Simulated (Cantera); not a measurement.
## Reactions in the system Li-N-O

Source: NASA polynomial tables (part measured, part estimated), evaluated in Cantera. Values are per mole of reaction as written; species without (g) are pure solids or liquids, kept so even where they would boil at 1 bar.

4 Li3N + 3 O2(g) → 6 Li2O + 4 N(g)

| T (K) | ΔH° (kJ) | ΔS° (J/K) | ΔG° (kJ) | log10 K |
|---|---|---|---|---|
| 300 | -1043.3 | -25.1 | -1035.7 | 180.33 |
| 450 | -1039.6 | -15.2 | -1032.7 | 119.88 |
| 500 | -1038.5 | -12.9 | -1032.0 | 107.81 |
| 550 | -1037.7 | -11.3 | -1031.4 | 97.96 |
| 600 | -1037.2 | -10.5 | -1030.9 | 89.75 |
| 650 | -1037.1 | -10.4 | -1030.4 | 82.80 |
| 700 | -1037.5 | -11.0 | -1029.8 | 76.85 |
| 750 | -1038.4 | -12.2 | -1029.3 | 71.68 |
| 800 | -1039.8 | -14.0 | -1028.6 | 67.16 |
